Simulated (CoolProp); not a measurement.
The fluid at 437.93 K and 0.832 MPa is throttled through a valve to 0.0762 MPa with no heat exchange. The same conditions are run with several fluids, on thermodynamics alone (safety and materials aside).

The numbers come from the reference Helmholtz-energy equation of state of each fluid (R22: Kamei 1995; diethyl ether: Thol 2014; ethane: Bücker 2006; fluoroethane (R161): Wu 2012; ethanol: Schroeder 2014) in CoolProp.

Problem. Rank R22, diethyl ether, ethane, fluoroethane (R161), ethanol by temperature change (K), highest first.

Solution. ethane (-3.0), fluoroethane (R161) (-5.0), R22 (-5.6), diethyl ether (-8.2), ethanol (-18.2)

| fluid | final density (kg/m³) |
|---|---|
| R22 | 1.84 |
| diethyl ether | 1.60 |
| ethane | 0.635 |
| fluoroethane (R161) | 1.02 |
| ethanol | 1.02 |
